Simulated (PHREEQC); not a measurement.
Consider water at 55 °C with 0.014 mol/kgw NaH2PO4, 0.0019 mol/kgw Na2CO3 and 0.00048 mol/kgw KCl. Closed to the air; pH follows from the charge balance.

All values are PHREEQC results (ion-association model, phreeqc.dat), not measurements.

This is a speciation only: nothing precipitates in the calculation.

Question: Predict the pH, specific conductance.

Answer: pH 6.33; specific conductance 2570 µS/cm.

Question: In which forms is C present?

Answer: HCO3- 56 %, CO2 44 % of the C.

At this temperature some constants are extrapolated from 25 °C, and those without enthalpy data are left unchanged.
